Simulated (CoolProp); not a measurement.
Acetone at 329.98 K and 0.0784 MPa is throttled through a valve to 0.0399 MPa with no heat exchange. Each further row changes one setting.

Values from CoolProp's reference Helmholtz-energy equation of state, Lemmon 2006. It is a short technical equation, of lower accuracy than the large ones.

| case | temperature change (K) | final density (kg/m³) |
|---|---|---|
| as stated | -3.1 | 0.871 |
| outlet pressure 0.012 MPa | -5.5 | 0.260 |
| outlet pressure 0.0519 MPa | -2.1 | 1.14 |
